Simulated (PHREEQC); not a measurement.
Model water analysis in mg/kgw, 28 °C, pH 3.62, pe 9.8: Na 84.1; K 16.4; Ca 158; Mg 31.6; Cl 35.5; S(6) as SO4 629; Fe(3) 1.49; Al 0.483; Zn 3.62; Ba 1.32.

Valence states are taken as typed.

Model: ion-association model, wateq4f.dat, run in PHREEQC.

```
Item                          Result
--------------------  --------------
ionic strength        0.0205 mol/kgw
total alkalinity       -0.378 meq/kg
charge-balance error           4.5 %
```

```csv
species,molality,activity,log γ
SO4-2,0.00497,0.00287,-0.238
Na+,0.00361,0.00314,-0.060
Ca+2,0.00294,0.00171,-0.234
CaSO4,0.00100,0.00101,0.002
Cl-,0.00100,0.000867,-0.063
Mg+2,0.000911,0.000538,-0.229
K+,0.000411,0.000356,-0.063
MgSO4,0.000389,0.000390,0.002
H+,0.000270,0.000240,-0.052
HSO4-,8.22e-5,7.15e-5,-0.061
NaSO4-,5.26e-5,4.60e-5,-0.059
```

This is a speciation only: nothing precipitates in the calculation. Examples of supersaturated solids here: Barite, Jarosite-K. Others may be too. Species that the database lacks are ignored.
